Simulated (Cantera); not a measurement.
Input: 1 mol CHF3, 0.28 mol F2, at 1.00 Torr.

Cantera equilibrium calculation (NASA polynomials, part measured and part estimated; ideal gas, pure solids and liquids). Candidate condensed phases: C, C6H6, C7H8, C8H18; 95 gas species. Gases not in the tables: C2F6 and larger saturated fluorocarbons. Equilibrium is a limit: real reactors are often held back by kinetics, nucleation or transport. All values below are at 1925 °C.

Base state: HF 0.370, F 0.369, CF2 0.226, CF4 0.0279, CF 0.00415, CF3 0.00350, H 1.99e-5 (mole fractions); condensed: C(graphite).

### Question
What changes in the equilibrium state with this change: pressure from 1.00 Torr to 75.0 Torr?

### Answer
```csv
species,before,after
HF,0.370,0.570
CF4,0.0279,0.309
CF2,0.226,0.0868
F,0.369,0.0264
CHF3,3.06e-7,1.36e-5
CF,0.00415,0.000297
"C(graphite), mol",0.293,0.292
```

### Question
What changes in the equilibrium state with this change: CHF3 replaced by CH3F?

### Answer
```tsv
species	before	after
HF	0.370	0.657
H2	1.71e-8	0.264
H	1.99e-5	0.0783
F	0.369	0.000167
CF4	0.0279	<1e-9
CF2	0.226	4.62e-8
CF3	0.00350	<1e-9
C2H2 (acetylene)	<1e-9	0.000668
CF	0.00415	1.88e-6
C(graphite), mol	0.293	0.997
```
